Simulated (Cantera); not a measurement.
## FeS2 + SO2 + O2 (roasting and sulfation)

Feed: 1 mol FeS2, 0.7 mol SO2, a varied amount of O2, held at 0.100 bar.

Cantera equilibrium calculation (NASA polynomials, part measured and part estimated; ideal gas, pure solids and liquids). Candidate condensed phases: Fe, FeO, FeS, FeSO4, FeS2, Fe2O3, Fe2(SO4)3, Fe3O4, S; 12 gas species. Metal and sulfide melt together well below either melting point, which pure phases cannot show. Mutual solubility and eutectic melting of coexisting phases are not modelled. The tables' stoichiometric FeO is somewhat more stable than real wüstite, so its field is too wide. FeO, FeS: taken at fixed stoichiometry. Rates play no part.

Stable condensed phases:

```
T in K \ n(O2) in mol
         0.046 0.097   0.2  0.43   0.9   1.9     4   8.3
   1573      A     A     A     B     B     C     D     D
   1523      A     A     A     B     B     C     D     D
   1473      A     A     A     B     B     C     D     D
   1423      A     A     A     A     B     C     D     D
   1373      A     A     A     A     B     C     D     D
   1323      A     A     A     A     E     E     D     D
   1273      A     A     A     A     E     E     D     D
   1223      A     A     A     A     E     E     D     D
   1173      A     A     A     A     E     E     D     D
   1123      A     A     A     A     E     E     D     D
   1073      A     A     A     A     E     E     D     D
   1023      A     A     A     A     E     E     D     D
```

A: FeS; B: FeO + FeS; C: FeO; D: Fe2O3; E: FeS + Fe3O4.
